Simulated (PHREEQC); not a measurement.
PHREEQC input (ion-association model, wateq4f.dat):

```
SOLUTION 1
  temp 19
  units mol/kgw
  pH 7 charge
  S(6) 0.02
  Zn 0.02
  Na 0.0029
  Cl 0.1
END
```

Output:

```
Initial solution 1.

-----------------------------Solution composition------------------------------

	Elements           Molality       Moles

	Cl                1.000e-01   1.000e-01
	Na                2.900e-03   2.900e-03
	S(6)              2.000e-02   2.000e-02
	Zn                2.000e-02   2.000e-02

----------------------------Description of solution----------------------------

                                       pH  =   1.164      Charge balance
                                       pe  =   4.000
                        Activity of water  =   0.996
                 Ionic strength (mol/kgw)  =   1.429e-01
                       Mass of water (kg)  =   1.000e+00
                 Total alkalinity (eq/kg)  =  -9.710e-02
                       Temperature (°C)  =  19.00
                  Electrical balance (eq)  =   7.141e-11
 Percent error, 100*(Cat-|An|)/(Cat+|An|)  =   0.00
                               Iterations  =   8
                                  Total H  = 1.111095e+02
                                  Total O  = 5.558622e+01

----------------------------Distribution of species----------------------------

                                               Log       Log       Log    mole V
   Species          Molality    Activity  Molality  Activity     Gamma  cm³/mol

   H+              8.436e-02   6.852e-02    -1.074    -1.164    -0.090      0.00
   OH-             1.238e-13   9.110e-14   -12.907   -13.040    -0.133     (0)
   H2O             5.551e+01   9.962e-01     1.744    -0.002     0.000     18.04
Cl            1.000e-01
   Cl-             9.864e-02   7.295e-02    -1.006    -1.137    -0.131     (0)
   ZnCl+           1.210e-03   9.015e-04    -2.917    -3.045    -0.128     (0)
   ZnCl2           6.501e-05   6.719e-05    -4.187    -4.173     0.014     (0)
   ZnCl3-          7.112e-06   5.301e-06    -5.148    -5.276    -0.128     (0)
   ZnCl4-2         5.469e-07   1.846e-07    -6.262    -6.734    -0.472     (0)
   ZnOHCl          2.044e-10   2.112e-10    -9.690    -9.675     0.014     (0)
H(0)          6.837e-14
   H2              3.419e-14   3.533e-14   -13.466   -13.452     0.014     (0)
Na            2.900e-03
   Na+             2.877e-03   2.198e-03    -2.541    -2.658    -0.117     (0)
   NaSO4-          2.260e-05   1.737e-05    -4.646    -4.760    -0.114     (0)
O(0)          0.000e+00
   O2              0.000e+00   0.000e+00   -67.470   -67.456     0.014     (0)
S(6)          2.000e-02
   HSO4-           1.274e-02   9.610e-03    -1.895    -2.017    -0.123     (0)
   SO4-2           4.919e-03   1.639e-03    -2.308    -2.785    -0.477     (0)
   ZnSO4           2.133e-03   2.205e-03    -2.671    -2.657     0.014     (0)
   Zn(SO4)2-2      9.034e-05   3.079e-05    -4.044    -4.512    -0.467     (0)
   NaSO4-          2.260e-05   1.737e-05    -4.646    -4.760    -0.114     (0)
Zn            2.000e-02
   Zn+2            1.649e-02   6.015e-03    -1.783    -2.221    -0.438     (0)
   ZnSO4           2.133e-03   2.205e-03    -2.671    -2.657     0.014     (0)
   ZnCl+           1.210e-03   9.015e-04    -2.917    -3.045    -0.128     (0)
   Zn(SO4)2-2      9.034e-05   3.079e-05    -4.044    -4.512    -0.467     (0)
   ZnCl2           6.501e-05   6.719e-05    -4.187    -4.173     0.014     (0)
   ZnCl3-          7.112e-06   5.301e-06    -5.148    -5.276    -0.128     (0)
   ZnCl4-2         5.469e-07   1.846e-07    -6.262    -6.734    -0.472     (0)
   ZnOHCl          2.044e-10   2.112e-10    -9.690    -9.675     0.014     (0)
   ZnOH+           7.887e-11   6.026e-11   -10.103   -10.220    -0.117     (0)
   Zn(OH)2         1.549e-17   1.601e-17   -16.810   -16.796     0.014     (0)
   Zn(OH)3-        9.631e-28   7.358e-28   -27.016   -27.133    -0.117     (0)
   Zn(OH)4-2       4.975e-39   1.695e-39   -38.303   -38.771    -0.467     (0)

------------------------------Saturation indices-------------------------------

  Phase               SI** log IAP   log K(292 K,   1 atm)

  Bianchite        -3.25     -5.02   -1.76  ZnSO4:6H2O
  Goslarite        -3.01     -5.02   -2.01  ZnSO4:7H2O
  H2(g)           -10.33    -13.45   -3.12  H2
  H2O(g)           -1.67     -0.00    1.67  H2O
  Halite           -5.36     -3.79    1.57  NaCl
  Mirabilite       -6.72     -8.12   -1.40  Na2SO4:10H2O
  O2(g)           -64.61    -67.46   -2.85  O2
  Thenardite       -7.93     -8.10   -0.17  Na2SO4
  Zincite(c)      -11.36      0.11   11.47  ZnO
  Zincosite        -8.31     -5.01    3.30  ZnSO4
  Zn(OH)2-a       -12.35      0.10   12.45  Zn(OH)2
  Zn(OH)2-b       -11.65      0.10   11.75  Zn(OH)2
  Zn(OH)2-c       -12.10      0.10   12.20  Zn(OH)2
  Zn(OH)2-e       -11.40      0.10   11.50  Zn(OH)2
  Zn(OH)2-g       -11.61      0.10   11.71  Zn(OH)2
  Zn2(OH)2SO4     -12.40     -4.90    7.50  Zn2(OH)2SO4
  Zn2(OH)3Cl      -17.29     -2.09   15.20  Zn2(OH)3Cl
  Zn3O(SO4)2      -29.86     -9.91   19.95  ZnO:2ZnSO4
  Zn4(OH)6SO4     -33.09     -4.69   28.40  Zn4(OH)6SO4
  Zn5(OH)8Cl2     -42.58     -4.08   38.50  Zn5(OH)8Cl2
  ZnCl2           -11.79     -4.49    7.29  ZnCl2
  ZnMetal         -36.53    -10.22   26.31  Zn
  ZnO(a)          -11.20      0.11   11.31  ZnO
  ZnSO4:H2O        -4.60     -5.01   -0.41  ZnSO4:H2O

**For a gas, SI = log10(fugacity). Fugacity = pressure * phi / 1 atm.
  For ideal gases, phi = 1.
```

This is a speciation only: nothing precipitates in the calculation. Rows of some solids may be left out of the saturation table. The pe isn't typed and stays at its default of 4, so the indices of metals, sulfur and redox gases mean little.
